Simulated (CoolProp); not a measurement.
A single-stage vapour-compression cycle with the fluid: evaporating at 233.15 K (dew point), condensing at 288.15 K (bubble point), superheat 10 K, subcooling 5 K, compressor efficiency 0.75, no pressure losses. The same conditions are run with several fluids, on thermodynamics alone (safety and materials aside).

The numbers come from the reference Helmholtz-energy equation of state of each fluid (propylene: Lemmon 2013; R1123: Akasaka 2020; R407C: Lemmon 2003; carbonyl sulfide: Lemmon 2006; sulfur dioxide: Gao 2016; sulfur hexafluoride: Guder 2009) in CoolProp. Blends and air are pseudo-pure fits.

```
fluid                cooling COP  pressure ratio  discharge temperature (K)  refrigerating effect (kJ/kg)  volumetric capacity (kJ/m³)
-------------------  -----------  --------------  -------------------------  ----------------------------  ---------------------------
propylene                   2.59            6.30                      336.1                           ___                         1000
R1123                        ___            6.08                        ___                           146                         1710
R407C                        ___            10.5                      351.2                           181                          682
carbonyl sulfide            2.58            6.25                      386.2                           246                         1200
sulfur dioxide              2.51            12.8                        ___                           ___                          244
sulfur hexafluoride         2.20            5.44                      306.1                          64.2                         1720
```

Q: Some entries are withheld; supply them.

A: 
- propylene, refrigerating effect (kJ/kg): 326
- R1123, cooling COP: 2.42
- R1123, discharge temperature (K): 330.4
- R407C, cooling COP: 2.23
- sulfur dioxide, discharge temperature (K): 460.3
- sulfur dioxide, refrigerating effect (kJ/kg): 353
